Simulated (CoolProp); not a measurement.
Vapour-liquid equilibrium of R134a (1) + CF3OCH3 (HFE-143m) (2) at -21.45 °C; x and y are mole fractions of (1).

Values from CoolProp's multi-fluid Helmholtz-energy mixture model, Tillner-Roth 1994 and Akasaka 2012; pair parameters Bell 2016.

```tsv
x	bubble pressure, mixture model (MPa)	bubble pressure, Raoult's law (MPa)	y, mixture model	y, Raoult's law
0.05	0.1123	0.1118	0.059	0.056
0.2	0.1154	0.1138	0.226	0.219
0.35	0.1180	0.1158	…	0.377
0.5	0.1202	0.1179	…	0.529
0.65	0.1219	0.1199	…	0.676
0.8	0.1233	0.1219	0.810	0.818
0.95	0.1243	0.1239	0.952	0.955
```

Question: Some entries are withheld; supply them.

Answer: 
- 0.35, y, mixture model: 0.380
- 0.5, y, mixture model: 0.526
- 0.65, y, mixture model: 0.669

The largest gap from Raoult's law is +2.0 % in bubble pressure, at x = 0.5. No azeotrope shows between x = 0.05 and 0.95.

The pair parameters rest on a limited set of measurements; away from them the model extrapolates.
